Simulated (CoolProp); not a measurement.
The fluid at 298.15 K and 5.97 MPa flows at 0.66 m/s in a round tube of 50 mm bore and 15 µm roughness, fully developed (64/Re and Nu = 3.66 if laminar; Colebrook and Gnielinski if turbulent). The same conditions are run with several fluids, on thermodynamics alone (safety and materials aside).

Computed with CoolProp (reference Helmholtz-energy equation of state of each fluid (sulfur hexafluoride: Guder 2009; R143a: Lemmon and Jacobsen 2000; ethanol: Schroeder 2014; CH2F2 (R32): Tillner-Roth 1997; R1234ze(E): Thol 2016)).

```tsv
fluid	Reynolds number	Darcy friction factor	pressure drop (Pa/m)	heat-transfer coefficient (W/(m² K))	mass flow (kg/h)
sulfur hexafluoride	329000	0.0168	106	1410	6760
R143a	261000	0.0172	72.7	1410	4530
ethanol	23200	0.0257	88.3	790	3690
CH2F2 (R32)	269000	0.0172	73.7	2090	4600
R1234ze(E)	188000	0.0179	92.5	1290	5550
```

Transport values come from each fluid's own correlations; those of R143a, CH2F2 (R32), R1234ze(E) are estimates that may be off by 10 % or more.
